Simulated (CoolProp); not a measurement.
The fluid at 298.15 K and 1.68 MPa is throttled through a valve to 0.362 MPa with no heat exchange. The same conditions are run with several fluids, on thermodynamics alone (safety and materials aside).

Computed with CoolProp (reference Helmholtz-energy equation of state of each fluid (R1123: Akasaka 2020; CH3F (R41): Lemmon 2006; CHF3 (R23): Penoncello 2003; dry air: Lemmon 2000; nitrous oxide: Lemmon 2006)). Blends and air are pseudo-pure fits.

```tsv
fluid	temperature change (K)	final density (kg/m³)
R1123	?	13.7
CH3F (R41)	?	?
CHF3 (R23)	?	?
dry air	?	?
nitrous oxide	?	6.94
```

Some entries are withheld; supply them.


- R1123, temperature change (K): -22.0
- CH3F (R41), temperature change (K): -26.2
- CH3F (R41), final density (kg/m³): 5.68
- CHF3 (R23), temperature change (K): -18.9
- CHF3 (R23), final density (kg/m³): 11.3
- dry air, temperature change (K): -2.9
- dry air, final density (kg/m³): 4.28
- nitrous oxide, temperature change (K): -15.6
